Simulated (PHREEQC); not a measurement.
PHREEQC input (ion-association model, wateq4f.dat):

```
SOLUTION 1
  temp 5.3
  units mmol/kgw
  pH 3.96
  pe 8.1
  Na 3.73
  K 0.00209
  Ca 1.64
  Mg 3.21
  Cl 3.14
  S(6) 6.28
  F 0.00958
  N(5) 0.00567
  Cu(2) 0.115
  Mn(2) 0.00141
END
```

Output (species under 1e-12 mol/kgw left out):

```
Initial solution 1.

-----------------------------Solution composition------------------------------

	Elements           Molality       Moles

	Ca                1.640e-03   1.640e-03
	Cl                3.140e-03   3.140e-03
	Cu(2)             1.150e-04   1.150e-04
	F                 9.580e-06   9.580e-06
	K                 2.090e-06   2.090e-06
	Mg                3.210e-03   3.210e-03
	Mn(2)             1.410e-06   1.410e-06
	N(5)              5.670e-06   5.670e-06
	Na                3.730e-03   3.730e-03
	S(6)              6.280e-03   6.280e-03

----------------------------Description of solution----------------------------

                                       pH  =   3.960
                                       pe  =   8.100
                        Activity of water  =   1.000
                 Ionic strength (mol/kgw)  =   2.178e-02
                       Mass of water (kg)  =   1.000e+00
                 Total alkalinity (eq/kg)  =  -1.492e-04
                       Temperature (°C)  =   5.30
                  Electrical balance (eq)  =  -1.901e-03
 Percent error, 100*(Cat-|An|)/(Cat+|An|)  =  -7.51
                               Iterations  =   4
                                  Total H  = 1.110126e+02
                                  Total O  = 5.553135e+01

----------------------------Distribution of species----------------------------

                                               Log       Log       Log    mole V
   Species          Molality    Activity  Molality  Activity     Gamma  cm³/mol

   H+              1.233e-04   1.096e-04    -3.909    -3.960    -0.051      0.00
   OH-             2.006e-11   1.737e-11   -10.698   -10.760    -0.062     (0)
   H2O             5.551e+01   9.997e-01     1.744    -0.000     0.000     18.02
Ca            1.640e-03
   Ca+2            1.273e-03   7.467e-04    -2.895    -3.127    -0.232     (0)
   CaSO4           3.665e-04   3.683e-04    -3.436    -3.434     0.002     (0)
   CaHSO4+         2.237e-07   1.947e-07    -6.650    -6.711    -0.060     (0)
   CaF+            3.204e-08   2.805e-08    -7.494    -7.552    -0.058     (0)
   CaOH+           1.287e-12   1.130e-12   -11.890   -11.947    -0.057     (0)
Cl            3.140e-03
   Cl-             3.140e-03   2.721e-03    -2.503    -2.565    -0.062     (0)
   CuCl+           1.557e-07   1.352e-07    -6.808    -6.869    -0.061     (0)
   MnCl+           8.714e-09   7.610e-09    -8.060    -8.119    -0.059     (0)
   CuCl2           1.566e-10   1.573e-10    -9.805    -9.803     0.002     (0)
   MnCl2           8.994e-12   9.039e-12   -11.046   -11.044     0.002     (0)
Cu(2)         1.150e-04
   Cu+2            8.741e-05   5.187e-05    -4.058    -4.285    -0.227     (0)
   CuSO4           2.743e-05   2.756e-05    -4.562    -4.560     0.002     (0)
   CuCl+           1.557e-07   1.352e-07    -6.808    -6.869    -0.061     (0)
   CuF+            6.306e-09   5.488e-09    -8.200    -8.261    -0.060     (0)
   CuOH+           5.445e-09   4.730e-09    -8.264    -8.325    -0.061     (0)
   CuCl2           1.566e-10   1.573e-10    -9.805    -9.803     0.002     (0)
   Cu(OH)2         8.964e-11   9.009e-11   -10.047   -10.045     0.002     (0)
   Cu2(OH)2+2      2.102e-12   1.205e-12   -11.677   -11.919    -0.241     (0)
F             9.580e-06
   F-              8.146e-06   7.055e-06    -5.089    -5.152    -0.062     (0)
   HF              8.223e-07   8.264e-07    -6.085    -6.083     0.002     (0)
   MgF+            5.601e-07   4.878e-07    -6.252    -6.312    -0.060     (0)
   CaF+            3.204e-08   2.805e-08    -7.494    -7.552    -0.058     (0)
   NaF             1.296e-08   1.303e-08    -7.887    -7.885     0.002     (0)
   CuF+            6.306e-09   5.488e-09    -8.200    -8.261    -0.060     (0)
   MnF+            3.837e-11   3.350e-11   -10.416   -10.475    -0.059     (0)
   HF2-            2.106e-11   1.824e-11   -10.677   -10.739    -0.062     (0)
   H2F2            3.490e-12   3.507e-12   -11.457   -11.455     0.002     (0)
K             2.090e-06
   K+              2.060e-06   1.785e-06    -5.686    -5.748    -0.062     (0)
   KSO4-           2.987e-08   2.614e-08    -7.525    -7.583    -0.058     (0)
Mg            3.210e-03
   Mg+2            2.584e-03   1.534e-03    -2.588    -2.814    -0.227     (0)
   MgSO4           6.255e-04   6.287e-04    -3.204    -3.202     0.002     (0)
   MgF+            5.601e-07   4.878e-07    -6.252    -6.312    -0.060     (0)
   MgOH+           8.590e-12   7.557e-12   -11.066   -11.122    -0.056     (0)
Mn(2)         1.410e-06
   Mn+2            1.157e-06   6.865e-07    -5.937    -6.163    -0.227     (0)
   MnSO4           2.445e-07   2.458e-07    -6.612    -6.609     0.002     (0)
   MnCl+           8.714e-09   7.610e-09    -8.060    -8.119    -0.059     (0)
   MnF+            3.837e-11   3.350e-11   -10.416   -10.475    -0.059     (0)
   MnCl2           8.994e-12   9.039e-12   -11.046   -11.044     0.002     (0)
N(5)          5.670e-06
   NO3-            5.670e-06   4.896e-06    -5.246    -5.310    -0.064     (0)
Na            3.730e-03
   Na+             3.682e-03   3.210e-03    -2.434    -2.494    -0.060     (0)
   NaSO4-          4.841e-05   4.237e-05    -4.315    -4.373    -0.058     (0)
   NaF             1.296e-08   1.303e-08    -7.887    -7.885     0.002     (0)
S(6)          6.280e-03
   SO4-2           5.187e-03   3.011e-03    -2.285    -2.521    -0.236     (0)
   MgSO4           6.255e-04   6.287e-04    -3.204    -3.202     0.002     (0)
   CaSO4           3.665e-04   3.683e-04    -3.436    -3.434     0.002     (0)
   NaSO4-          4.841e-05   4.237e-05    -4.315    -4.373    -0.058     (0)
   CuSO4           2.743e-05   2.756e-05    -4.562    -4.560     0.002     (0)
   HSO4-           2.490e-05   2.169e-05    -4.604    -4.664    -0.060     (0)
   MnSO4           2.445e-07   2.458e-07    -6.612    -6.609     0.002     (0)
   CaHSO4+         2.237e-07   1.947e-07    -6.650    -6.711    -0.060     (0)
   KSO4-           2.987e-08   2.614e-08    -7.525    -7.583    -0.058     (0)

------------------------------Saturation indices-------------------------------

  Phase               SI** log IAP   log K(278 K,   1 atm)

  Antlerite        -7.83      0.46    8.29  Cu3(OH)4SO4
  Atacamite        -7.56      0.74    8.31  Cu2(OH)3Cl
  Birnessite      -17.72     25.88   43.60  MnO2
  Brochantite     -11.24      4.10   15.34  Cu4(OH)6SO4
  Brucite         -13.14      5.11   18.25  Mg(OH)2
  Chalcanthite     -4.09     -6.81   -2.71  CuSO4:5H2O
  Cu(OH)2          -5.80      3.63    9.43  Cu(OH)2
  Cu2(OH)3NO3     -12.14     -2.00   10.14  Cu2(OH)3NO3
  CuF2            -14.66    -14.59    0.07  CuF2
  CuF2:2H2O       -10.23    -14.59   -4.36  CuF2:2H2O
  CuOCuSO4        -16.55     -3.17   13.37  CuO:CuSO4
  CuSO4           -10.76     -6.81    3.95  CuSO4
  Epsomite         -3.05     -5.34   -2.29  MgSO4:7H2O
  Fluorite         -2.56    -13.43  -10.87  CaF2
  Gypsum           -1.05     -5.65   -4.60  CaSO4:2H2O
  H2(g)           -24.12    -27.18   -3.06  H2
  H2O(g)           -2.06     -0.00    2.06  H2O
  Halite           -6.59     -5.06    1.53  NaCl
  Hausmannite     -36.86     29.39   66.25  Mn3O4
  Langite         -14.75      4.10   18.84  Cu4(OH)6SO4:H2O
  Manganite       -11.52     13.82   25.34  MnOOH
  Melanothallite  -13.78     -9.42    4.37  CuCl2
  Mirabilite       -5.41     -7.51   -2.10  Na2SO4:10H2O
  MnCl2:4H2O      -13.10    -11.29    1.81  MnCl2:4H2O
  MnSO4           -12.16     -8.68    3.47  MnSO4
  Nsutite         -16.69     25.88   42.56  MnO2
  O2(g)           -42.11    -44.83   -2.72  O2
  Portlandite     -19.61      4.79   24.41  Ca(OH)2
  Pyrochroite     -13.44      1.76   15.20  Mn(OH)2
  Pyrolusite      -18.88     25.88   44.76  MnO2
  Tenorite         -4.78      3.63    8.41  CuO
  Thenardite       -7.36     -7.51   -0.15  Na2SO4

**For a gas, SI = log10(fugacity). Fugacity = pressure * phi / 1 atm.
  For ideal gases, phi = 1.
```

No solid was allowed to form. At this temperature some constants are extrapolated from 25 °C, and those without enthalpy data are left unchanged. Rows of some solids may be left out of the saturation table. Solids whose constants lack an enthalpy keep their 25 °C log K in the table.
